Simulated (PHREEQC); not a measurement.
A solution holds 0.02 mol/kgw NH4HF2, 0.00056 mol/kgw H2SiF6 and 0.12 mol/kgw H3PO4, at 25 °C. Closed to the air; pH follows from the charge balance.

All values are PHREEQC results (ion-association model, wateq4f.dat), not measurements.

Each row changes one thing in this solution. This is a speciation only: nothing precipitates in the calculation.

```
case                               pH  ionic strength (mol/kgw)  H3PO4 (mol/kgw)  H2PO4- (mol/kgw)  HF (mol/kgw)  H2F2 (mol/kgw)
-------------------------------  ----  ------------------------  ---------------  ----------------  ------------  --------------
as made                          1.75                    0.0412           0.0822            0.0378        0.0326         0.00279
diluted 2-fold with water        1.89                    0.0248           0.0371            0.0229             ?        0.000780
diluted 5-fold with water        2.10                    0.0128           0.0122                 ?       0.00703        0.000129
H2SiF6 left out                  1.76                         ?           0.0816            0.0384        0.0325         0.00278
NH4HF2 left out                  1.60                    0.0290           0.0913            0.0287       0.00274         1.97e-5
diluted 10-fold with water       2.28                   0.00771          0.00494           0.00706       0.00346               ?
0.014 mol/kgw Na2CO3 added       2.01                         ?           0.0646            0.0554        0.0314         0.00260
H3PO4 from 0.12 to 0.24 mol/kgw  1.53                    0.0555            0.187            0.0528        0.0331         0.00288
temperature from 25 to 65 °C     1.86                    0.0366           0.0862            0.0338        0.0371        0.000771
```

Problem. Some entries are withheld; supply them.

Solution. 
- diluted 2-fold with water, HF (mol/kgw): 0.0173
- diluted 5-fold with water, H2PO4- (mol/kgw): 0.0118
- H2SiF6 left out, ionic strength (mol/kgw): 0.0401
- diluted 10-fold with water, H2F2 (mol/kgw): 3.13e-5
- 0.014 mol/kgw Na2CO3 added, ionic strength (mol/kgw): 0.0601

Some of these states are supersaturated (in Quartz (slow to form), Chalcedony (slow to form), for instance). Carbamate, which ammonia and carbonate form, is missing from the database. wateq4f.dat counts part of the HF as a dimer, H2F2, which phreeqc.dat doesn't know; its constant is uncertain. H3PO4, which wateq4f.dat lacks, is added to it with the constant of phreeqc.dat. Constants without temperature data keep their 25 °C values here. SiF6-2 is the database's only silicon fluoride.
